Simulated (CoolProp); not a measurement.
The fluid at 298.15 K and 8.28 MPa is throttled through a valve to 4.83 MPa with no heat exchange. The same conditions are run with several fluids, on thermodynamics alone (safety and materials aside).

Model: reference Helmholtz-energy equation of state of each fluid (nitrous oxide: Lemmon 2006; isobutene: Lemmon 2005; chloromethane (R40): Thol 2014; CHF3 (R23): Penoncello 2003; ethanol: Schroeder 2014), in CoolProp.

| fluid | temperature change (K) | final phase | final density (kg/m³) |
|---|---|---|---|
| nitrous oxide | [?] | [?] | [?] |
| isobutene | [?] | liquid | 595 |
| chloromethane (R40) | +0.9 | liquid | 920 |
| CHF3 (R23) | [?] | liquid | [?] |
| ethanol | [?] | liquid | 788 |

Question: Some entries are withheld; supply them.

Answer: 
- nitrous oxide, temperature change (K): -7.0
- nitrous oxide, final phase: two-phase, vapour fraction 0.061
- nitrous oxide, final density (kg/m³): 630
- isobutene, temperature change (K): +1.1
- CHF3 (R23), temperature change (K): -4.9
- CHF3 (R23), final density (kg/m³): 870
- ethanol, temperature change (K): +1.2
